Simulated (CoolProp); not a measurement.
A single-stage vapour-compression cycle with R1234ze(E): evaporating at 217.15 K (dew point), condensing at 281.15 K (bubble point), superheat 10 K, subcooling 8 K, compressor efficiency 0.75, no pressure losses. Each further row changes one setting.

The numbers come from the reference Helmholtz-energy equation of state, Thol 2016 in CoolProp.

```tsv
case	cooling COP	pressure ratio	discharge temperature (K)	refrigerating effect (kJ/kg)	volumetric capacity (kJ/m³)
as stated	2.05	19.9	320.6	152	134
evaporating temperature 222.15 K	2.34	14.6	316.6	156	183
condensing temperature 276.15 K	2.29	16.7	314.7	159	140
subcooling 13 K	2.14	19.9	320.6	159	140
superheat 20 K	2.07	19.9	332.1	160	135
compressor efficiency 0.65	1.78	19.9	332.6	152	134
```
